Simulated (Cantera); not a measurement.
Standard-state values (1 bar) from the NASA 1993 polynomials, evaluated with Cantera. Values are per mole of reaction as written; species without (g) are pure solids or liquids, kept so even where they would boil at 1 bar.

Between 600 and 750 K, where is each reaction favourable under standard conditions?
- 2 HCl(g) + N₂(g) + 6 H(g) ⇌ 2 NH₄Cl


- 2 HCl(g) + N₂(g) + 6 H(g) ⇌ 2 NH₄Cl: ΔG° is -1114 kJ at 600 K and -955 kJ at 750 K; it stays negative (K > 1). ΔH° is -1750 kJ and ΔS° -1059 J/K at 750 K.
